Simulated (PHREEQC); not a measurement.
Part of a PHREEQC output (ion-association model, phreeqc.dat) (species under 1e-09 mol/kgw left out):

```
Initial solution 1.

-----------------------------Solution composition------------------------------

	Elements           Molality       Moles

	B                 2.500e-01   2.500e-01
	Cl                1.100e-02   1.100e-02
	Cu(2)             5.500e-03   5.500e-03
	S(6)              8.000e-02   8.000e-02

----------------------------Description of solution----------------------------

                                       pH  =   1.063      Charge balance
                                       pe  =   4.000
    Specific Conductance (µS/cm,  25°C)  = 36168
                        Density (g/cm³)  =   1.03050
                               Volume (L)  =   0.99374
                        Activity of water  =   0.992
                 Ionic strength (mol/kgw)  =   1.425e-01
                       Mass of water (kg)  =   1.000e+00
                 Total alkalinity (eq/kg)  =  -1.600e-01
                       Temperature (°C)  =  25.00
                           Pressure (atm)  = 500.00
                  Electrical balance (eq)  =   4.406e-11
 Percent error, 100*(Cat-|An|)/(Cat+|An|)  =   0.00
                               Iterations  =   8
                                  Total H  = 1.119224e+02
                                  Total O  = 5.657622e+01

----------------------------Distribution of species----------------------------

                                               Log       Log       Log    mole V
   Species          Molality    Activity  Molality  Activity     Gamma  cm³/mol

   H+              1.061e-01   8.648e-02    -0.974    -1.063    -0.089      0.00
   H2O             5.551e+01   9.923e-01     1.744    -0.003     0.000     17.68
B             2.500e-01
   H3BO3           2.500e-01   2.583e-01    -0.602    -0.588     0.014     38.03
   H2BO3-          4.868e-09   3.734e-09    -8.313    -8.428    -0.115     (0)
Cl            1.100e-02
   Cl-             1.096e-02   8.176e-03    -1.960    -2.087    -0.127     18.65
   CuCl+           3.908e-05   2.926e-05    -4.408    -4.534    -0.126      1.01
   CuCl2           9.861e-08   1.019e-07    -7.006    -6.992     0.014     31.02
Cu(2)         5.500e-03
   Cu+2            3.913e-03   1.449e-03    -2.408    -2.839    -0.431    -21.87
   CuSO4           1.548e-03   1.600e-03    -2.810    -2.796     0.014     13.09
   CuCl+           3.908e-05   2.926e-05    -4.408    -4.534    -0.126      1.01
   CuCl2           9.861e-08   1.019e-07    -7.006    -6.992     0.014     31.02
S(6)          8.000e-02
   HSO4-           5.388e-02   4.132e-02    -1.269    -1.384    -0.115     39.64
   SO4-2           2.458e-02   8.324e-03    -1.610    -2.080    -0.470     13.80
   CuSO4           1.548e-03   1.600e-03    -2.810    -2.796     0.014     13.09

------------------------------Saturation indices-------------------------------

  Phase               SI** log IAP   log K(298 K, 500 atm)

  H2(g)           -10.18    -13.53   -3.35  H2
  H2O(g)           -1.35     -0.00    1.35  H2O
  O2(g)           -62.63    -65.78   -3.16  O2

**For a gas, SI = log10(fugacity). Fugacity = pressure * phi / 1 atm.
  For ideal gases, phi = 1.
```

Problem. What share of the Cu does its main species hold, and what mean charge does dissolved Cu carry?

Solution. Cu+2 holds 71 % of the Cu; over all its species the charge per Cu is 1.43.

Precipitation was switched off in this run. Under pressure, the constants of complexes without a molar volume in the database are unreliable. Rows of some solids may be left out of the saturation table. The pe isn't typed and stays at its default of 4, so the indices of metals, sulfur and redox gases mean little. Solids without a molar volume get a wrong pressure term in the table.
